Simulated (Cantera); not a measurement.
A freely propagating, adiabatic, planar premixed flame of C₂H₆ : O₂ : N₂ = 1 : 2.92 : 11 (molar parts), unburnt at 575 K and 6.50 bar; multicomponent transport, grid criteria slope 0.08 and curve 0.16, no radiation.

Model: GRI-Mech 3.0 (53 species, 325 reactions), integrated in Cantera. Burning velocities carry a grid error of a few per cent, more on coarse grids.

x: mole fraction of selected species; z is measured from the peak of heat release.

| z (mm) | T (K) | u (m/s) | x C₂H₆ | x O₂ | x CO | x OH | x C₂H₄ | x O |
|---|---|---|---|---|---|---|---|---|
| -0.193 | 576 | 0.808 | 0.0669 | 0.195 | 1.82e-5 | <1e-8 | 1.45e-6 | <1e-8 |
| -0.129 | 579 | 0.815 | 0.0667 | 0.194 | 0.000129 | <1e-8 | 1.31e-5 | <1e-8 |
| -0.0964 | 592 | 0.837 | 0.0663 | 0.192 | 0.000565 | <1e-8 | 7.14e-5 | <1e-8 |
| -0.0643 | 677 | 0.967 | 0.0638 | 0.183 | 0.00364 | <1e-8 | 0.000649 | <1e-8 |
| -0.0321 | 1111 | 1.64 | 0.0433 | 0.139 | 0.0230 | 1.04e-5 | 0.00548 | [?] |
| -0.0161 | 1533 | 2.31 | 0.0167 | 0.0926 | 0.0464 | 0.000179 | 0.00852 | [?] |
| 0 | 1928 | 2.96 | 0.000878 | 0.0450 | 0.0700 | 0.00155 | 0.00316 | [?] |
| 0.0161 | 2120 | 3.26 | 2.99e-6 | 0.0184 | 0.0736 | 0.00424 | 0.000153 | [?] |
| 0.0321 | 2188 | 3.35 | <1e-8 | 0.00851 | 0.0670 | 0.00570 | 2.58e-6 | [?] |
| 0.0643 | 2247 | 3.42 | <1e-8 | 0.00364 | 0.0590 | 0.00571 | <1e-8 | [?] |
| 0.129 | 2302 | 3.49 | <1e-8 | 0.00178 | 0.0556 | 0.00451 | <1e-8 | [?] |
| 0.257 | 2344 | 3.54 | <1e-8 | 0.000785 | 0.0547 | 0.00308 | <1e-8 | [?] |
| 0.514 | 2369 | 3.58 | <1e-8 | 0.000297 | 0.0543 | 0.00194 | <1e-8 | [?] |

Question: Fill in the missing entries.

Answer: 
- -0.0321, x O: 9.59e-7
- -0.0161, x O: 3.63e-5
- 0, x O: 0.000370
- 0.0161, x O: 0.000951
- 0.0321, x O: 0.00121
- 0.0643, x O: 0.000984
- 0.129, x O: 0.000541
- 0.257, x O: 0.000232
- 0.514, x O: 8.72e-5
